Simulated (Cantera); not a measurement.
An isothermal, constant-pressure homogeneous reactor starts with 2.91 % C2H4, 0.203 % O2, 96.9 % N2, at 1298 K and 100000 Pa.

Computed with Cantera and GRI-Mech 3.0 (53 species, 325 reactions). GRI-Mech 3.0 was tuned for natural gas; its chemistry of ethylene as a main component is partial and can be far from experiment. GRI-Mech 3.0 stops at C3 and has no aromatics, soot or wall deposition, so with more carbon than oxygen in the feed, carbon stays in small species such as C2H2 where larger ones or solid carbon would form.

### Question
Predict: x(C2H4) at 6.00 s; x(CO2) at 6.00 s; x(CO) at 6.00 s.

### Answer
| Item | Result |
|---|---|
| x(C2H4) at 6.00 s | 0.00173 (gas-phase equilibrium 0.000528) |
| x(CO2) at 6.00 s | 3.77e-5 (gas-phase equilibrium 1.12e-10) |
| x(CO) at 6.00 s | 0.00337 (gas-phase equilibrium 0.00396) |
